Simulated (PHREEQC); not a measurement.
Part of a PHREEQC output (ion-association model, phreeqc.dat) (species under 1e-09 mol/kgw left out):

```
Initial solution 1.

-----------------------------Solution composition------------------------------

	Elements           Molality       Moles

	Ca                8.740e-04   8.740e-04
	Cl                2.817e-03   2.817e-03
	Fe(3)             8.047e-04   8.047e-04
	K                 2.560e-05   2.560e-05
	Mg                3.038e-03   3.038e-03
	Na                2.503e-03   2.503e-03
	Pb                6.521e-05   6.521e-05
	S(6)              5.501e-03   5.501e-03

----------------------------Description of solution----------------------------

                                       pH  =   3.040
                                       pe  =   9.200
    Specific Conductance (µS/cm,  20°C)  = 1282
                        Density (g/cm³)  =   0.99901
                               Volume (L)  =   1.00185
                        Activity of water  =   1.000
                 Ionic strength (mol/kgw)  =   1.808e-02
                       Mass of water (kg)  =   1.000e+00
                 Total alkalinity (eq/kg)  =  -2.590e-03
                       Temperature (°C)  =  20.00
                  Electrical balance (eq)  =   5.886e-05
 Percent error, 100*(Cat-|An|)/(Cat+|An|)  =   0.27
                               Iterations  =  13
                                  Total H  = 1.110139e+02
                                  Total O  = 5.552847e+01

----------------------------Distribution of species----------------------------

                                               Log       Log       Log    mole V
   Species          Molality    Activity  Molality  Activity     Gamma  cm³/mol

   H+              1.020e-03   9.120e-04    -2.991    -3.040    -0.049      0.00
   H2O             5.551e+01   9.997e-01     1.744    -0.000     0.000     18.05
Ca            8.740e-04
   Ca+2            7.066e-04   4.258e-04    -3.151    -3.371    -0.220    -17.91
   CaSO4           1.664e-04   1.671e-04    -3.779    -3.777     0.002      7.30
   CaHSO4+         1.067e-06   9.351e-07    -5.972    -6.029    -0.057     (0)
Cl            2.817e-03
   Cl-             2.813e-03   2.460e-03    -2.551    -2.609    -0.058     18.00
   FeCl+2          2.094e-06   1.253e-06    -5.679    -5.902    -0.223     (0)
   PbCl+           2.070e-06   1.815e-06    -5.684    -5.741    -0.057      7.82
   FeCl2+          1.839e-08   1.618e-08    -7.735    -7.791    -0.056     (0)
   PbCl2           7.747e-09   7.779e-09    -8.111    -8.109     0.002     34.54
Fe(3)         8.047e-04
   FeSO4+          5.061e-04   4.451e-04    -3.296    -3.351    -0.056     (0)
   FeOH+2          1.737e-04   1.040e-04    -3.760    -3.983    -0.223     (0)
   Fe+3            5.437e-05   1.982e-05    -4.265    -4.703    -0.438     (0)
   Fe(OH)2+        3.532e-05   3.113e-05    -4.452    -4.507    -0.055     (0)
   Fe(SO4)2-       2.496e-05   2.188e-05    -4.603    -4.660    -0.057     (0)
   Fe2(OH)2+4      2.954e-06   3.591e-07    -5.530    -6.445    -0.915     (0)
   FeCl+2          2.094e-06   1.253e-06    -5.679    -5.902    -0.223     (0)
   FeHSO4+2        1.852e-06   1.093e-06    -5.732    -5.961    -0.229     (0)
   Fe3(OH)4+5      1.005e-07   3.734e-09    -6.998    -8.428    -1.430     (0)
   FeCl2+          1.839e-08   1.618e-08    -7.735    -7.791    -0.056     (0)
   Fe(OH)3         3.507e-09   3.522e-09    -8.455    -8.453     0.002     (0)
K             2.560e-05
   K+              2.523e-05   2.204e-05    -4.598    -4.657    -0.059      8.92
   KSO4-           3.686e-07   3.248e-07    -6.433    -6.488    -0.055     34.06
Mg            3.038e-03
   Mg+2            2.363e-03   1.439e-03    -2.627    -2.842    -0.215    -21.35
   MgSO4           6.755e-04   6.783e-04    -3.170    -3.169     0.002      5.63
Na            2.503e-03
   Na+             2.476e-03   2.175e-03    -2.606    -2.662    -0.056     -1.61
   NaSO4-          2.746e-05   2.420e-05    -4.561    -4.616    -0.055     14.75
Pb            6.521e-05
   Pb+2            3.560e-05   2.102e-05    -4.449    -4.677    -0.229    -15.20
   PbSO4           2.698e-05   2.710e-05    -4.569    -4.567     0.002     (0)
   PbCl+           2.070e-06   1.815e-06    -5.684    -5.741    -0.057      7.82
   Pb(SO4)2-2      5.520e-07   3.260e-07    -6.258    -6.487    -0.229     (0)
   PbCl2           7.747e-09   7.779e-09    -8.111    -8.109     0.002     34.54
S(6)          5.501e-03
   SO4-2           3.836e-03   2.292e-03    -2.416    -2.640    -0.224     14.17
   MgSO4           6.755e-04   6.783e-04    -3.170    -3.169     0.002      5.63
   FeSO4+          5.061e-04   4.451e-04    -3.296    -3.351    -0.056     (0)
   HSO4-           2.084e-04   1.827e-04    -3.681    -3.738    -0.057     40.00
   CaSO4           1.664e-04   1.671e-04    -3.779    -3.777     0.002      7.30
   NaSO4-          2.746e-05   2.420e-05    -4.561    -4.616    -0.055     14.75
   PbSO4           2.698e-05   2.710e-05    -4.569    -4.567     0.002     (0)
   Fe(SO4)2-       2.496e-05   2.188e-05    -4.603    -4.660    -0.057     (0)
   FeHSO4+2        1.852e-06   1.093e-06    -5.732    -5.961    -0.229     (0)
   CaHSO4+         1.067e-06   9.351e-07    -5.972    -6.029    -0.057     (0)
   Pb(SO4)2-2      5.520e-07   3.260e-07    -6.258    -6.487    -0.229     (0)
   KSO4-           3.686e-07   3.248e-07    -6.433    -6.488    -0.055     34.06

------------------------------Saturation indices-------------------------------

  Phase               SI** log IAP   log K(293 K,   1 atm)

  Anglesite         0.50     -7.32   -7.82  PbSO4
  Fe(OH)3(a)       -0.47      4.42    4.89  Fe(OH)3
  Goethite          5.24      4.42   -0.82  FeOOH
  Gypsum           -1.43     -6.01   -4.58  CaSO4:2H2O
  H2(g)           -24.52    -27.61   -3.09  H2
  H2O(g)           -1.63     -0.00    1.63  H2O
  Halite           -6.84     -5.27    1.57  NaCl
  Hematite         12.46      8.83   -3.62  Fe2O3
  Jarosite-K        3.01     -5.81   -8.82  KFe3(SO4)2(OH)6
  O2(g)           -35.95    -38.81   -2.85  O2
  Pb(OH)2          -6.92      1.40    8.32  Pb(OH)2
  Sylvite          -8.14     -7.27    0.87  KCl

**For a gas, SI = log10(fugacity). Fugacity = pressure * phi / 1 atm.
  For ideal gases, phi = 1.
```

What share of the Ca does its main species hold, and what mean charge does dissolved Ca carry?

Ca+2 holds 81 % of the Ca; over all its species the charge per Ca is 1.62.

No solid was allowed to form. Examples of supersaturated solids here: Jarosite-K, Anglesite. Others may be too. Species that the database lacks are ignored. Rows of some solids may be left out of the saturation table. The printed conductance leaves out ions that have no diffusion coefficient in the database.
